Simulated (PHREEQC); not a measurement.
Part of a PHREEQC output (ion-association model, wateq4f.dat) (species under 1e-09 mol/kgw left out):

```
Initial solution 1.

-----------------------------Solution composition------------------------------

	Elements           Molality       Moles

	Cl                3.200e-02   3.200e-02
	Cu(2)             1.100e-02   1.100e-02
	N(5)              2.200e-02   2.200e-02
	Na                3.200e-02   3.200e-02

----------------------------Description of solution----------------------------

                                       pH  =   4.253      Charge balance
                                       pe  =   4.000
                        Activity of water  =   0.998
                 Ionic strength (mol/kgw)  =   6.016e-02
                       Mass of water (kg)  =   1.000e+00
                 Total alkalinity (eq/kg)  =   4.960e-13
                       Temperature (°C)  =  75.00
                  Electrical balance (eq)  =   1.593e-11
 Percent error, 100*(Cat-|An|)/(Cat+|An|)  =   0.00
                               Iterations  =   6
                                  Total H  = 1.110126e+02
                                  Total O  = 5.557228e+01

----------------------------Distribution of species----------------------------

                                               Log       Log       Log    mole V
   Species          Molality    Activity  Molality  Activity     Gamma  cm³/mol

   H+              6.704e-05   5.584e-05    -4.174    -4.253    -0.079      0.00
   OH-             4.468e-09   3.489e-09    -8.350    -8.457    -0.107     (0)
   H2O             5.551e+01   9.984e-01     1.744    -0.001     0.000     18.48
Cl            3.200e-02
   Cl-             2.958e-02   2.315e-02    -1.529    -1.635    -0.106     (0)
   CuCl+           2.349e-03   1.848e-03    -2.629    -2.733    -0.104     (0)
   CuCl2           3.601e-05   3.651e-05    -4.444    -4.438     0.006     (0)
   CuCl3-          8.136e-09   6.403e-09    -8.090    -8.194    -0.104     (0)
Cu(2)         1.100e-02
   Cu+2            8.548e-03   3.645e-03    -2.068    -2.438    -0.370     (0)
   CuCl+           2.349e-03   1.848e-03    -2.629    -2.733    -0.104     (0)
   CuCl2           3.601e-05   3.651e-05    -4.444    -4.438     0.006     (0)
   Cu2(OH)2+2      3.308e-05   1.305e-05    -4.480    -4.884    -0.404     (0)
   CuOH+           8.282e-07   6.517e-07    -6.082    -6.186    -0.104     (0)
   Cu(OH)2         2.401e-08   2.435e-08    -7.620    -7.614     0.006     (0)
   CuCl3-          8.136e-09   6.403e-09    -8.090    -8.194    -0.104     (0)
N(5)          2.200e-02
   NO3-            2.200e-02   1.704e-02    -1.658    -1.769    -0.111     (0)
Na            3.200e-02
   Na+             3.200e-02   2.545e-02    -1.495    -1.594    -0.100     (0)

------------------------------Saturation indices-------------------------------

  Phase               SI** log IAP   log K(348 K,   1 atm)

  Atacamite         0.87      6.25    5.37  Cu2(OH)3Cl
  Cu(OH)2          -0.97      6.07    7.03  Cu(OH)2
  Cu2(OH)3NO3      -1.30      6.11    7.41  Cu2(OH)3NO3
  H2(g)           -16.51    -19.84   -3.34  H2
  H2O(g)           -0.40     -0.00    0.40  H2O
  Halite           -4.91     -3.23    1.68  NaCl
  Melanothallite   -8.14     -5.71    2.43  CuCl2
  O2(g)           -35.78    -38.88   -3.10  O2
  Tenorite          0.05      6.07    6.02  CuO

**For a gas, SI = log10(fugacity). Fugacity = pressure * phi / 1 atm.
  For ideal gases, phi = 1.
```

What share of the Cu does its main species hold, and what mean charge does dissolved Cu carry?

Cu+2 holds 78 % of the Cu; over all its species the charge per Cu is 1.77.

No solid was allowed to form. Saturation is exceeded, for instance for Atacamite; the values hold only as long as no solid forms. Away from 25 °C the constants follow the database's enthalpies or fits; those with neither stay at their 25 °C values. Rows of some solids may be left out of the saturation table. The pe isn't typed and stays at its default of 4, so the indices of metals, sulfur and redox gases mean little. Solids whose constants lack an enthalpy keep their 25 °C log K in the table.
